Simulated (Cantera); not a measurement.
**Adiabatic ignition**

An adiabatic, constant-volume homogeneous reactor starts with 5.05 % C2H4, 23.7 % O2, 71.2 % N2, equivalence ratio 0.64, at 1000 K and 7500 Torr.

Detailed kinetics in Cantera: GRI-Mech 3.0 (53 species, 325 reactions). GRI-Mech 3.0 was tuned for natural gas; its chemistry of ethylene as a main component is partial and can be far from experiment.

```
t (s)     T (K)  P (bar)  x C2H4    x O2      x H2      x O    x HCO   x CH2CO      x CO
--------  -----  -------  ------  ------  --------  -------  -------  --------  --------
2.00e-6    1000     10.0  0.0505   0.237  1.55e-12   <1e-12   <1e-12    <1e-12    <1e-12
5.70e-6    1000     10.0  0.0505   0.237  4.42e-12   <1e-12   <1e-12    <1e-12    <1e-12
1.62e-5    1000     10.0  0.0505   0.237  1.26e-11   <1e-12   <1e-12    <1e-12    <1e-12
4.62e-5    1000     10.0  0.0505   0.237  3.59e-11   <1e-12   <1e-12    <1e-12    <1e-12
0.000132   1000     10.0  0.0505   0.237  1.02e-10   <1e-12   <1e-12    <1e-12    <1e-12
0.000375   1000     10.0  0.0505   0.237  2.91e-10   <1e-12   <1e-12    <1e-12    <1e-12
0.00107    1000     10.0  0.0505   0.237  8.29e-10   <1e-12   <1e-12    <1e-12  1.74e-12
0.00304    1000     10.0  0.0505   0.237   2.36e-9   <1e-12   <1e-12    <1e-12  7.74e-12
0.00866    1000     10.0  0.0505   0.237   6.72e-9   <1e-12   <1e-12  3.13e-12  3.63e-11
0.0247     1000     10.0  0.0505   0.237   1.91e-8   <1e-12   <1e-12  3.34e-11  3.91e-10
0.0702     2859     28.9  <1e-12  0.0751   0.00170  0.00349  2.32e-8    <1e-12    0.0116
0.200      2859     28.9  <1e-12  0.0751   0.00170  0.00349  2.32e-8    <1e-12    0.0116
```
x: mole fraction; the columns are a selection and need not sum to one.

```json
{
  "time_of_steepest_temperature_rise": "60.0 ms",
  "temperature at 0.200 s": "2859 K",
  "equilibrium_temperature": "2859 K",
  "x(C2H4) at 0.200 s": "<1e-12 (gas-phase equilibrium <1e-12)",
  "x(O2) at 0.200 s": "0.0751 (gas-phase equilibrium 0.0751)",
  "x(H2) at 0.200 s": "0.00170 (gas-phase equilibrium 0.00170)"
}
```
